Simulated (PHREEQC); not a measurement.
PHREEQC input (ion-association model, wateq4f.dat):

```
SOLUTION 1
  temp 90
  units mol/kgw
  pH 7 charge
  Si 0.088
  F 0.528
END
```

Output (species under 1e-10 mol/kgw left out):

```
Initial solution 1.

-----------------------------Solution composition------------------------------

	Elements           Molality       Moles

	F                 5.280e-01   5.280e-01
	Si                8.800e-02   8.800e-02

----------------------------Description of solution----------------------------

                                       pH  =   0.921      Charge balance
                                       pe  =   4.000
                        Activity of water  =   0.995
                 Ionic strength (mol/kgw)  =   2.336e-01
                       Mass of water (kg)  =   1.000e+00
                 Total alkalinity (eq/kg)  =  -5.280e-01
                       Temperature (°C)  =  90.00
                  Electrical balance (eq)  =   2.009e-12
 Percent error, 100*(Cat-|An|)/(Cat+|An|)  =   0.00
                               Iterations  =  28
                                  Total H  = 1.112699e+02
                                  Total O  = 5.554693e+01

----------------------------Distribution of species----------------------------

                                               Log       Log       Log    mole V
   Species          Molality    Activity  Molality  Activity     Gamma  cm³/mol

   H+              1.558e-01   1.198e-01    -0.807    -0.921    -0.114      0.00
   H2O             5.551e+01   9.948e-01     1.744    -0.002     0.000     18.66
F             5.280e-01
   SiF6-2          7.782e-02   1.863e-02    -1.109    -1.730    -0.621     (0)
   HF              5.940e-02   6.269e-02    -1.226    -1.203     0.023     (0)
   H2F2            7.214e-04   7.613e-04    -3.142    -3.118     0.023     (0)
   F-              1.438e-04   9.510e-05    -3.842    -4.022    -0.180     (0)
   HF2-            3.728e-05   2.466e-05    -4.429    -4.608    -0.180     (0)
Si            8.800e-02
   SiF6-2          7.782e-02   1.863e-02    -1.109    -1.730    -0.621     (0)
   H4SiO4          1.018e-02   1.074e-02    -1.992    -1.969     0.023     (0)

------------------------------Saturation indices-------------------------------

  Phase               SI** log IAP   log K(363 K,   1 atm)

  Chalcedony        0.97     -1.96   -2.93  SiO2
  Cristobalite      0.90     -1.96   -2.87  SiO2
  H2(g)            -9.84    -13.22   -3.38  H2
  H2O(g)           -0.13     -0.00    0.13  H2O
  O2(g)           -45.60    -48.71   -3.11  O2
  Quartz            1.23     -1.96   -3.19  SiO2
  Silicagel         0.47     -1.96   -2.44  SiO2
  SiO2(a)           0.31     -1.96   -2.27  SiO2

**For a gas, SI = log10(fugacity). Fugacity = pressure * phi / 1 atm.
  For ideal gases, phi = 1.
```

This is a speciation only: nothing precipitates in the calculation. The solution is supersaturated, for example in SiO2(a), Quartz (slow to form), so a real one may precipitate; this is no full list. Complexes and solids missing from the database can't appear. Constants without temperature data keep their 25 °C values here. SiF6-2 is the database's only silicon fluoride. Rows of some solids may be left out of the saturation table. The pe isn't typed and stays at its default of 4, so the indices of metals, sulfur and redox gases mean little. Solids whose constants lack an enthalpy keep their 25 °C log K in the table.
